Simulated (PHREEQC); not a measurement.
0.41 g of hydrous ferric oxide (600 m²/g; 0.2 weak and 0.005 strong sites per Fe, Dzombak-Morel constants, diffuse double layer) in 1 kg of water with 0.01 mol/kgw of an inert sodium salt and 0.00015 mol/kgw MnCl2 and 9.6e-05 mol/kgw BaCl2, at 25 °C; the pH is set by adding NaOH or the inert anion's acid. The system is closed to oxygen. The system is closed to CO2. Precipitation was switched off in this run.

Base run: PHREEQC, ion-association model, wateq4f.dat. Each further column changes one thing. The table gives Mn sorbed (%).

```json
[
 {"pH": "3", "base": "0.0", "no electrostatic term (-no_edl)": "0.0", "background salt from 0.01 to 0.001 mol/kgw": "0.0", "oxide from 0.41 to 2 g/kgw": "0.0", "0.0001 mol/kgw ZnSO4 added": "0.0"},
 {"pH": "3.38", "base": "0.0", "no electrostatic term (-no_edl)": "0.0", "background salt from 0.01 to 0.001 mol/kgw": "0.0", "oxide from 0.41 to 2 g/kgw": "0.0", "0.0001 mol/kgw ZnSO4 added": "0.0"},
 {"pH": "4.12", "base": "0.0", "no electrostatic term (-no_edl)": "0.0", "background salt from 0.01 to 0.001 mol/kgw": "0.0", "oxide from 0.41 to 2 g/kgw": "0.0", "0.0001 mol/kgw ZnSO4 added": "0.0"},
 {"pH": "4.5", "base": "0.0", "no electrostatic term (-no_edl)": "0.0", "background salt from 0.01 to 0.001 mol/kgw": "0.0", "oxide from 0.41 to 2 g/kgw": "0.1", "0.0001 mol/kgw ZnSO4 added": "0.0"},
 {"pH": "4.88", "base": "0.1", "no electrostatic term (-no_edl)": "0.2", "background salt from 0.01 to 0.001 mol/kgw": "0.1", "oxide from 0.41 to 2 g/kgw": "0.3", "0.0001 mol/kgw ZnSO4 added": "0.1"},
 {"pH": "5.62", "base": "1.2", "no electrostatic term (-no_edl)": "3.2", "background salt from 0.01 to 0.001 mol/kgw": "1.1", "oxide from 0.41 to 2 g/kgw": "5.7", "0.0001 mol/kgw ZnSO4 added": "0.7"},
 {"pH": "6", "base": "4.4", "no electrostatic term (-no_edl)": "8.4", "background salt from 0.01 to 0.001 mol/kgw": "4.3", "oxide from 0.41 to 2 g/kgw": "19.1", "0.0001 mol/kgw ZnSO4 added": "1.3"},
 {"pH": "6.38", "base": "10.5", "no electrostatic term (-no_edl)": "(withheld)", "background salt from 0.01 to 0.001 mol/kgw": "10.5", "oxide from 0.41 to 2 g/kgw": "42.0", "0.0001 mol/kgw ZnSO4 added": "2.5"},
 {"pH": "7.12", "base": "28.8", "no electrostatic term (-no_edl)": "56.1", "background salt from 0.01 to 0.001 mol/kgw": "30.0", "oxide from 0.41 to 2 g/kgw": "(withheld)", "0.0001 mol/kgw ZnSO4 added": "17.1"},
 {"pH": "7.5", "base": "53.6", "no electrostatic term (-no_edl)": "80.2", "background salt from 0.01 to 0.001 mol/kgw": "56.1", "oxide from 0.41 to 2 g/kgw": "94.6", "0.0001 mol/kgw ZnSO4 added": "(withheld)"},
 {"pH": "7.88", "base": "80.5", "no electrostatic term (-no_edl)": "91.9", "background salt from 0.01 to 0.001 mol/kgw": "(withheld)", "oxide from 0.41 to 2 g/kgw": "98.6", "0.0001 mol/kgw ZnSO4 added": "68.1"},
 {"pH": "8.62", "base": "98.8", "no electrostatic term (-no_edl)": "98.1", "background salt from 0.01 to 0.001 mol/kgw": "99.0", "oxide from 0.41 to 2 g/kgw": "99.9", "0.0001 mol/kgw ZnSO4 added": "97.0"},
 {"pH": "9", "base": "99.7", "no electrostatic term (-no_edl)": "98.9", "background salt from 0.01 to 0.001 mol/kgw": "(withheld)", "oxide from 0.41 to 2 g/kgw": "100.0", "0.0001 mol/kgw ZnSO4 added": "99.4"}
]
```

Task: What belongs in the gaps?

Result: 
- 6.38, no electrostatic term (-no_edl): 15.8
- 7.12, oxide from 0.41 to 2 g/kgw: 82.9
- 7.5, 0.0001 mol/kgw ZnSO4 added: 39.6
- 7.88, background salt from 0.01 to 0.001 mol/kgw: 82.6
- 9, background salt from 0.01 to 0.001 mol/kgw: 99.8

The oxide is taken as insoluble; below pH 4 it would dissolve. In at least one series the solution becomes supersaturated in solids that the run did not let form, among them Barite.
